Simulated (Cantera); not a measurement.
## Premixed flame

A freely propagating, adiabatic, planar premixed flame of C2H4 : O2 : N2 = 1.3 : 2.73 : 10.3 (molar parts), equivalence ratio 1.4, unburnt at 650 K and 0.132 atm; mixture-averaged transport, grid criteria slope 0.08 and curve 0.16, no radiation.

Model: GRI-Mech 3.0 (53 species, 325 reactions), integrated in Cantera. GRI-Mech 3.0 was tuned for natural gas; its chemistry of ethylene as a main component is partial and can be far from experiment. Burning velocities carry a grid error of a few per cent, more on coarse grids.

```tsv
z (mm)	T (K)	u (m/s)	x C2H4	x O2	x NO	x H2O	x O	x CH2O
-4.94	650	3.41	0.0907	0.190	<1e-8	9.21e-7	<1e-8	2.24e-8
-3.30	650	3.41	0.0906	0.190	<1e-8	1.55e-5	<1e-8	6.42e-7
-2.47	651	3.42	0.0905	0.190	<1e-8	9.78e-5	<1e-8	5.83e-6
-1.65	660	3.48	0.0897	0.188	<1e-8	0.00108	2.44e-7	9.45e-5
-0.824	877	4.74	0.0786	0.167	3.24e-7	0.0184	2.43e-5	0.00162
-0.412	1260	6.99	0.0535	0.127	1.74e-6	0.0469	0.000221	0.00221
0	1672	9.55	0.0210	0.0798	6.56e-6	0.0774	0.000719	0.00111
0.412	1974	11.5	0.00386	0.0437	1.82e-5	0.0986	0.00132	0.000387
0.824	2136	12.5	0.000335	0.0226	3.62e-5	0.110	0.00206	0.000144
1.65	2215	12.9	6.76e-7	0.00774	6.87e-5	0.114	0.00307	7.72e-6
3.30	2230	13.0	<1e-8	0.00381	9.15e-5	0.111	0.00313	<1e-8
6.59	2236	13.0	<1e-8	0.00333	9.98e-5	0.109	0.00300	<1e-8
13.2	2244	13.0	<1e-8	0.00319	0.000108	0.109	0.00289	<1e-8
```
x: mole fraction of selected species; z is measured from the peak of heat release.

```
Quantity                    Result
------------------------  --------
laminar burning velocity  341 cm/s
thermal thickness          1.65 mm
peak x(O)                  0.00319
peak x(CH2O)               0.00227
grid points                    170
```
